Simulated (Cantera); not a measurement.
What does this Cantera script print?

```python
import numpy as np
import cantera as ct

gas_names = """
    NO N2
""".split()
cond_names = """
    NbO(s) NbO(L) NbO2(I) NbO2(II) NbO2(III) NbO2(L)
""".split()


# ... load() reads the species with a 1 bar reference pressure and builds the phases ...
species = {s.name: s for s in load("nasa_gas.yaml", gas_names) + load("nasa_condensed.yaml", cond_names)}
# Each term lists the table entries of one substance; the one whose range holds T is used.
reactions = {
    '2 NbO + 2 NO(g) = N2(g) + 2 NbO2':
        [(-2, ['NbO(s)', 'NbO(L)']), (-2, ['NO']), (1, ['N2']), (2, ['NbO2(I)', 'NbO2(II)', 'NbO2(III)', 'NbO2(L)'])],
}


def pick(names, T):
    return next(species[n] for n in names if species[n].thermo.min_temp <= T <= species[n].thermo.max_temp)


results = []
for label, terms in reactions.items():
    print(label)
    print("     T/K   dH/kJ  dS/(J/K)   dG/kJ   log10 K")
    for T in [1500, 1700, 1900, 2100, 2300, 2500, 2700]:
        used = [(nu, pick(names, T)) for nu, names in terms]
        dH = sum(nu * s.thermo.h(T) for nu, s in used) / 1e6
        dS = sum(nu * s.thermo.s(T) for nu, s in used) / 1e3
        dG = dH - T * dS / 1e3
        logK = -dG * 1e6 / (ct.gas_constant * T * np.log(10))
        results.append((label, T, dH, dS, dG, logK, [s.name for _, s in used]))
        print(f"{T:8g} {dH:8.1f} {dS:8.1f} {dG:8.1f} {logK:8.2f}")
```

Result:

```
2 NbO + 2 NO(g) = N2(g) + 2 NbO2
     T/K   dH/kJ  dS/(J/K)   dG/kJ   log10 K
    1500   -898.1   -174.7   -636.1    22.15
    1700   -895.1   -172.8   -601.4    18.48
    1900   -892.9   -171.5   -566.9    15.59
    2100   -891.4   -170.8   -532.7    13.25
    2300   -874.5   -161.8   -502.3    11.41
    2500   -869.5   -159.7   -470.2     9.82
    2700   -864.5   -157.8   -438.4     8.48
```

Source: NASA polynomial tables (part measured, part estimated), evaluated in Cantera. NbO: taken at fixed stoichiometry. Condensed species are held in their standard states even where they would react or evaporate.
